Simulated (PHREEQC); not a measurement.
PHREEQC input (ion-association model, phreeqc.dat):

```
SOLUTION 1
  temp 25
  units mol/kgw
  pH 7 charge
  F 0.512
  Si 0.078
  N(-3) 0.156
  P 0.12
  S(6) 0.00023
END
```

Output (species under 1e-12 mol/kgw left out):

```
Initial solution 1.

-----------------------------Solution composition------------------------------

	Elements           Molality       Moles

	F                 5.120e-01   5.120e-01
	N(-3)             1.560e-01   1.560e-01
	P                 1.200e-01   1.200e-01
	S(6)              2.300e-04   2.300e-04
	Si                7.800e-02   7.800e-02

----------------------------Description of solution----------------------------

                                       pH  =   1.568      Charge balance
                                       pe  =   4.000
    Specific Conductance (µS/cm,  25°C)  = 18967
                        Density (g/cm³)  =   1.01131
                               Volume (L)  =   1.01507
                        Activity of water  =   0.993
                 Ionic strength (mol/kgw)  =   2.685e-01
                       Mass of water (kg)  =   1.000e+00
                 Total alkalinity (eq/kg)  =  -4.765e-01
                       Temperature (°C)  =  25.00
                  Electrical balance (eq)  =  -9.059e-13
 Percent error, 100*(Cat-|An|)/(Cat+|An|)  =  -0.00
                               Iterations  =  16
                                  Total H  = 1.120409e+02
                                  Total O  = 5.598714e+01

----------------------------Distribution of species----------------------------

                                               Log       Log       Log    mole V
   Species          Molality    Activity  Molality  Activity     Gamma  cm³/mol

   H+              3.442e-02   2.707e-02    -1.463    -1.568    -0.104      0.00
   H2O             5.551e+01   9.927e-01     1.744    -0.003     0.000     18.07
F             5.120e-01
   SiF6-2          7.800e-02   2.094e-02    -1.108    -1.679    -0.571     44.41
   HF              4.188e-02   4.455e-02    -1.378    -1.351     0.027     12.50
   F-              1.607e-03   1.098e-03    -2.794    -2.960    -0.166     -0.86
   HF2-            2.549e-04   1.876e-04    -3.594    -3.727    -0.133     22.52
N(-3)         1.560e-01
   NH4+            1.560e-01   1.018e-01    -0.807    -0.992    -0.185     18.29
   NH4SO4-         4.465e-05   3.287e-05    -4.350    -4.483    -0.133     38.72
   NH3             2.014e-09   2.143e-09    -8.696    -8.669     0.027     24.42
P             1.200e-01
   H3PO4           8.781e-02   9.341e-02    -1.056    -1.030     0.027     47.41
   H2PO4-          3.219e-02   2.344e-02    -1.492    -1.630    -0.138     33.97
   HPO4-2          2.003e-07   5.377e-08    -6.698    -7.269    -0.571      8.55
S(6)          2.300e-04
   SO4-2           9.573e-05   2.507e-05    -4.019    -4.601    -0.582     16.35
   HSO4-           8.962e-05   6.598e-05    -4.048    -4.181    -0.133     40.71
   NH4SO4-         4.465e-05   3.287e-05    -4.350    -4.483    -0.133     38.72
Si            7.800e-02
   SiF6-2          7.800e-02   2.094e-02    -1.108    -1.679    -0.571     44.41
   H4SiO4          1.346e-08   1.432e-08    -7.871    -7.844     0.027     52.08

------------------------------Saturation indices-------------------------------

  Phase               SI** log IAP   log K(298 K,   1 atm)

  Chalcedony       -4.29     -7.84   -3.55  SiO2
  H2(g)           -11.18    -14.29   -3.10  H2
  H2O(g)           -1.51     -0.00    1.50  H2O
  NH3(g)          -10.47     -8.67    1.80  NH3
  O2(g)           -60.92    -63.82   -2.89  O2
  Quartz           -3.86     -7.84   -3.98  SiO2
  SiO2(a)          -5.13     -7.84   -2.71  SiO2

**For a gas, SI = log10(fugacity). Fugacity = pressure * phi / 1 atm.
  For ideal gases, phi = 1.
```

Precipitation was switched off in this run. Complexes and solids missing from the database can't appear. SiF6-2 is the database's only silicon fluoride. Rows of some solids may be left out of the saturation table. The pe isn't typed and stays at its default of 4, so the indices of metals, sulfur and redox gases mean little. The printed conductance leaves out ions that have no diffusion coefficient in the database.
